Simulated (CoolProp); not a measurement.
CF3OCH3 (HFE-143m) along the isobar 7.2 MPa: density (kg/m³) from the reference equation and from simpler models built on Tc = 104.8 °C, pc = 3.645 MPa, ω = 0.289; each cubic takes its own stable root.

Values from CoolProp's reference Helmholtz-energy equation of state, Akasaka 2012.

```csv
T (°C),phase,reference
22.65,liquid,1133
33.95,liquid,1100
45.25,liquid,1065
56.55,liquid,1028
67.85,liquid,988.2
79.05,liquid,945.1
90.35,liquid,896.7
101.65,liquid,841.6
112.95,supercritical,776.9
124.25,supercritical,697.9
135.55,supercritical,600.3
146.85,supercritical,497.3
```

Q: How far does each simpler model (Redlich-Kwong, Peng-Robinson) lie from the reference over these 12 states: mean and median of the absolute difference, and the worst?

A: 
- Redlich-Kwong: mean 17.6 %, median 19.0 %, worst -19.8 % at 90.35 °C and 7.2 MPa
- Peng-Robinson: mean 8.6 %, median 8.1 %, worst -13.5 % at 135.55 °C and 7.2 MPa
